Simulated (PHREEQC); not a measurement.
A made-up water analysis in mmol/kgw, 25 °C, pH 3.66, pe 13: Na 54.1; K 4.59; Ca 7.43; Mg 0.652; Cl 19.7; S(6) 28.4; Ba 0.02; Mn(2) 1.64; Zn 0.0193.

Valence states are taken as typed.

Model: ion-association model, phreeqc.dat, run in PHREEQC.

Each row changes one thing in this solution. Precipitation was switched off in this run.

```csv
case,ionic strength (mol/kgw),Na+ (mol/kgw),SO4-2 (mol/kgw),Ca+2 (mol/kgw),K+ (mol/kgw),CaSO4 (mol/kgw),SI of Gypsum (CaSO4:2H2O),SI of Halite (NaCl)
as made,0.0959,0.0519,0.0221,0.00471,0.00434,0.00271,-0.23,-4.78
S(6) from 28.4 to 14.2 mmol/kgw,0.0749,0.0530,0.0104,0.00564,0.00446,0.00178,-0.41,-4.75
temperature from 25 to 5 °C at the same typed pH,0.0979,0.0521,?,0.00487,0.00441,?,-0.16,-4.75
all concentrations times 2 at the same typed pH,0.184,0.102,0.0413,0.00877,0.00847,0.00612,+0.13,-4.23
```

Q: Some entries are withheld; supply them.

A: 
- temperature from 25 to 5 °C at the same typed pH, SO4-2 (mol/kgw): 0.0228
- temperature from 25 to 5 °C at the same typed pH, CaSO4 (mol/kgw): 0.00256

Species that the database lacks are ignored. Some of these states are supersaturated (in Barite, Gypsum, for instance). At this temperature some constants are extrapolated from 25 °C, and those without enthalpy data are left unchanged.
